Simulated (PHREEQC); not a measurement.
Part of a PHREEQC output (ion-association model, phreeqc.dat) (species under 1e-09 mol/kgw left out):

```
Initial solution 1.

-----------------------------Solution composition------------------------------

	Elements           Molality       Moles

	Cu(2)             2.800e-03   2.800e-03
	N(5)              5.600e-03   5.600e-03
	Na                9.200e-02   9.200e-02
	S(6)              4.635e-02   4.635e-02

----------------------------Description of solution----------------------------

                                       pH  =   3.618      Charge balance
                                       pe  =   4.000
    Specific Conductance (µS/cm,  25°C)  = 8340
                        Density (g/cm³)  =   1.00333
                               Volume (L)  =   1.00375
                        Activity of water  =   0.998
                 Ionic strength (mol/kgw)  =   1.297e-01
                       Mass of water (kg)  =   1.000e+00
                 Total alkalinity (eq/kg)  =  -7.000e-04
                       Temperature (°C)  =  25.00
                  Electrical balance (eq)  =  -2.012e-15
 Percent error, 100*(Cat-|An|)/(Cat+|An|)  =  -0.00
                               Iterations  =   8
                                  Total H  = 1.110131e+02
                                  Total O  = 5.570842e+01

----------------------------Distribution of species----------------------------

                                               Log       Log       Log    mole V
   Species          Molality    Activity  Molality  Activity     Gamma  cm³/mol

   H+              2.954e-04   2.407e-04    -3.530    -3.618    -0.089      0.00
   H2O             5.551e+01   9.976e-01     1.744    -0.001     0.000     18.07
Cu(2)         2.800e-03
   Cu+2            1.416e-03   5.266e-04    -2.849    -3.279    -0.430    -25.88
   CuSO4           1.384e-03   1.426e-03    -2.859    -2.846     0.013     13.09
   CuOH+           2.908e-08   2.182e-08    -7.536    -7.661    -0.125     (0)
N(5)          5.600e-03
   NO3-            5.600e-03   4.099e-03    -2.252    -2.387    -0.136     29.81
Na            9.200e-02
   Na+             8.628e-02   6.648e-02    -1.064    -1.177    -0.113     -1.04
   NaSO4-          5.718e-03   4.418e-03    -2.243    -2.355    -0.112     16.72
S(6)          4.635e-02
   SO4-2           3.884e-02   1.326e-02    -1.411    -1.877    -0.467     15.75
   NaSO4-          5.718e-03   4.418e-03    -2.243    -2.355    -0.112     16.72
   CuSO4           1.384e-03   1.426e-03    -2.859    -2.846     0.013     13.09
   HSO4-           4.046e-04   3.103e-04    -3.393    -3.508    -0.115     40.58

------------------------------Saturation indices-------------------------------

  Phase               SI** log IAP   log K(298 K,   1 atm)

  H2(g)           -15.29    -18.39   -3.10  H2
  H2O(g)           -1.50     -0.00    1.50  H2O
  O2(g)           -52.72    -55.61   -2.89  O2

**For a gas, SI = log10(fugacity). Fugacity = pressure * phi / 1 atm.
  For ideal gases, phi = 1.
```

### Question
What share of the Na does its main species hold, and what mean charge does dissolved Na carry?

### Answer
Na+ holds 94 % of the Na; over all its species the charge per Na is 0.88.

This is a speciation only: nothing precipitates in the calculation. Rows of some solids may be left out of the saturation table. The pe isn't typed and stays at its default of 4, so the indices of metals, sulfur and redox gases mean little.
